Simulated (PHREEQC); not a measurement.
PHREEQC input (ion-association model, wateq4f.dat):

```
SOLUTION 1
  temp 62
  units mmol/kgw
  pH 7 charge
  Cl 24
  N(-3) 24
  S(6) 4.2
  Na 8.4
END
```

Output (species under 1e-08 mol/kgw left out):

```
Initial solution 1.

-----------------------------Solution composition------------------------------

	Elements           Molality       Moles

	Cl                2.400e-02   2.400e-02
	N(-3)             2.400e-02   2.400e-02
	Na                8.400e-03   8.400e-03
	S(6)              4.200e-03   4.200e-03

----------------------------Description of solution----------------------------

                                       pH  =   5.086      Charge balance
                                       pe  =   4.000
                        Activity of water  =   0.999
                 Ionic strength (mol/kgw)  =   3.537e-02
                       Mass of water (kg)  =   1.000e+00
                 Total alkalinity (eq/kg)  =   7.677e-14
                       Temperature (°C)  =  62.00
                  Electrical balance (eq)  =   7.340e-14
 Percent error, 100*(Cat-|An|)/(Cat+|An|)  =   0.00
                               Iterations  =   7
                                  Total H  = 1.111084e+02
                                  Total O  = 5.552302e+01

----------------------------Distribution of species----------------------------

                                               Log       Log       Log    mole V
   Species          Molality    Activity  Molality  Activity     Gamma  cm³/mol

   H+              9.548e-06   8.205e-06    -5.020    -5.086    -0.066      0.00
   OH-             1.525e-08   1.256e-08    -7.817    -7.901    -0.084     (0)
   H2O             5.551e+01   9.990e-01     1.744    -0.000     0.000     18.34
Cl            2.400e-02
   Cl-             2.400e-02   1.978e-02    -1.620    -1.704    -0.084     (0)
N(-3)         2.400e-02
   NH4+            2.346e-02   1.947e-02    -1.630    -1.711    -0.081     (0)
   NH4SO4-         5.216e-04   4.354e-04    -3.283    -3.361    -0.078     (0)
   NH3             1.367e-05   1.367e-05    -4.864    -4.864     0.000     (0)
Na            8.400e-03
   Na+             8.311e-03   6.918e-03    -2.080    -2.160    -0.080     (0)
   NaSO4-          8.851e-05   7.414e-05    -4.053    -4.130    -0.077     (0)
S(6)          4.200e-03
   SO4-2           3.586e-03   1.736e-03    -2.445    -2.761    -0.315     (0)
   NH4SO4-         5.216e-04   4.354e-04    -3.283    -3.361    -0.078     (0)
   NaSO4-          8.851e-05   7.414e-05    -4.053    -4.130    -0.077     (0)
   HSO4-           4.139e-06   3.440e-06    -5.383    -5.463    -0.080     (0)

------------------------------Saturation indices-------------------------------

  Phase               SI** log IAP   log K(335 K,   1 atm)

  H2(g)           -18.17    -21.46   -3.29  H2
  H2O(g)           -0.66     -0.00    0.66  H2O
  Halite           -5.52     -3.86    1.66  NaCl
  Mirabilite       -7.51     -7.09    0.42  Na2SO4:10H2O
  NH3(g)           -5.97     -4.86    1.11  NH3
  O2(g)           -35.76    -38.83   -3.07  O2
  Thenardite       -6.86     -7.08   -0.23  Na2SO4

**For a gas, SI = log10(fugacity). Fugacity = pressure * phi / 1 atm.
  For ideal gases, phi = 1.
```

This is a speciation only: nothing precipitates in the calculation. Constants without temperature data keep their 25 °C values here. Rows of some solids may be left out of the saturation table. The pe isn't typed and stays at its default of 4, so the indices of metals, sulfur and redox gases mean little. Solids whose constants lack an enthalpy keep their 25 °C log K in the table.
